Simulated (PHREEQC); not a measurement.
PHREEQC input (ion-association model, wateq4f.dat):

```
SOLUTION 1
  temp 25
  units mol/kgw
  pH 7 charge
  Cl 0.0022
  S(6) 0.002731
  Zn 3.1e-05
  Ni 0.0027
END
```

Output (species under 1e-12 mol/kgw left out):

```
Initial solution 1.

-----------------------------Solution composition------------------------------

	Elements           Molality       Moles

	Cl                2.200e-03   2.200e-03
	Ni                2.700e-03   2.700e-03
	S(6)              2.731e-03   2.731e-03
	Zn                3.100e-05   3.100e-05

----------------------------Description of solution----------------------------

                                       pH  =   2.753      Charge balance
                                       pe  =   4.000
                        Activity of water  =   1.000
                 Ionic strength (mol/kgw)  =   1.099e-02
                       Mass of water (kg)  =   1.000e+00
                 Total alkalinity (eq/kg)  =  -2.200e-03
                       Temperature (°C)  =  25.00
                  Electrical balance (eq)  =   3.785e-11
 Percent error, 100*(Cat-|An|)/(Cat+|An|)  =   0.00
                               Iterations  =   6
                                  Total H  = 1.110146e+02
                                  Total O  = 5.551714e+01

----------------------------Distribution of species----------------------------

                                               Log       Log       Log    mole V
   Species          Molality    Activity  Molality  Activity     Gamma  cm³/mol

   H+              1.940e-03   1.766e-03    -2.712    -2.753    -0.041      0.00
   OH-             6.325e-12   5.667e-12   -11.199   -11.247    -0.048     (0)
   H2O             5.551e+01   9.998e-01     1.744    -0.000     0.000     18.07
Cl            2.200e-03
   Cl-             2.192e-03   1.964e-03    -2.659    -2.707    -0.048     (0)
   NiCl+           8.208e-06   7.371e-06    -5.086    -5.132    -0.047     (0)
   ZnCl+           9.963e-08   8.941e-08    -7.002    -7.049    -0.047     (0)
   NiCl2           5.244e-08   5.257e-08    -7.280    -7.279     0.001     (0)
   ZnCl2           1.835e-10   1.839e-10    -9.736    -9.735     0.001     (0)
Ni            2.700e-03
   Ni+2            2.297e-03   1.494e-03    -2.639    -2.826    -0.187     (0)
   NiSO4           3.949e-04   3.959e-04    -3.404    -3.402     0.001     (0)
   NiCl+           8.208e-06   7.371e-06    -5.086    -5.132    -0.047     (0)
   NiCl2           5.244e-08   5.257e-08    -7.280    -7.279     0.001     (0)
   Ni(SO4)2-2      4.443e-08   2.890e-08    -7.352    -7.539    -0.187     (0)
   NiOH+           1.300e-10   1.167e-10    -9.886    -9.933    -0.047     (0)
S(6)          2.731e-03
   SO4-2           2.071e-03   1.359e-03    -2.684    -2.867    -0.183     (0)
   NiSO4           3.949e-04   3.959e-04    -3.404    -3.402     0.001     (0)
   HSO4-           2.597e-04   2.334e-04    -3.586    -3.632    -0.046     (0)
   ZnSO4           5.375e-06   5.388e-06    -5.270    -5.269     0.001     (0)
   Zn(SO4)2-2      9.153e-08   5.953e-08    -7.038    -7.225    -0.187     (0)
   Ni(SO4)2-2      4.443e-08   2.890e-08    -7.352    -7.539    -0.187     (0)
Zn            3.100e-05
   Zn+2            2.543e-05   1.691e-05    -4.595    -4.772    -0.177     (0)
   ZnSO4           5.375e-06   5.388e-06    -5.270    -5.269     0.001     (0)
   ZnCl+           9.963e-08   8.941e-08    -7.002    -7.049    -0.047     (0)
   Zn(SO4)2-2      9.153e-08   5.953e-08    -7.038    -7.225    -0.187     (0)
   ZnCl2           1.835e-10   1.839e-10    -9.736    -9.735     0.001     (0)
   ZnOH+           1.169e-11   1.050e-11   -10.932   -10.979    -0.047     (0)

------------------------------Saturation indices-------------------------------

  Phase               SI** log IAP   log K(298 K,   1 atm)

  Bianchite        -5.87     -7.64   -1.76  ZnSO4:6H2O
  Bunsenite        -9.77      2.68   12.45  NiO
  Goslarite        -5.68     -7.64   -1.96  ZnSO4:7H2O
  H2(g)           -13.51    -16.66   -3.15  H2
  H2O(g)           -1.51     -0.00    1.51  H2O
  Morenosite       -3.33     -5.69   -2.36  NiSO4:7H2O
  Ni(OH)2          -8.12      2.68   10.80  Ni(OH)2
  Ni4(OH)6SO4     -29.65      2.35   32.00  Ni4(OH)6SO4
  O2(g)           -56.18    -59.07   -2.89  O2
  Retgersite       -3.65     -5.69   -2.04  NiSO4:6H2O
  Zincite(c)      -10.41      0.73   11.14  ZnO
  Zincosite       -10.65     -7.64    3.01  ZnSO4
  Zn(OH)2-a       -11.72      0.73   12.45  Zn(OH)2
  Zn(OH)2-b       -11.02      0.73   11.75  Zn(OH)2
  Zn(OH)2-c       -11.47      0.73   12.20  Zn(OH)2
  Zn(OH)2-e       -10.77      0.73   11.50  Zn(OH)2
  Zn(OH)2-g       -10.98      0.73   11.71  Zn(OH)2
  Zn2(OH)2SO4     -14.40     -6.90    7.50  Zn2(OH)2SO4
  Zn2(OH)3Cl      -19.19     -3.99   15.20  Zn2(OH)3Cl
  Zn3O(SO4)2      -33.56    -14.54   19.02  ZnO:2ZnSO4
  Zn4(OH)6SO4     -33.84     -5.44   28.40  Zn4(OH)6SO4
  Zn5(OH)8Cl2     -45.75     -7.25   38.50  Zn5(OH)8Cl2
  ZnCl2           -17.22    -10.19    7.03  ZnCl2
  ZnMetal         -38.53    -12.77   25.76  Zn
  ZnO(a)          -10.58      0.73   11.31  ZnO
  ZnSO4:H2O        -7.07     -7.64   -0.57  ZnSO4:H2O

**For a gas, SI = log10(fugacity). Fugacity = pressure * phi / 1 atm.
  For ideal gases, phi = 1.
```

No solid was allowed to form. Rows of some solids may be left out of the saturation table. The pe isn't typed and stays at its default of 4, so the indices of metals, sulfur and redox gases mean little.
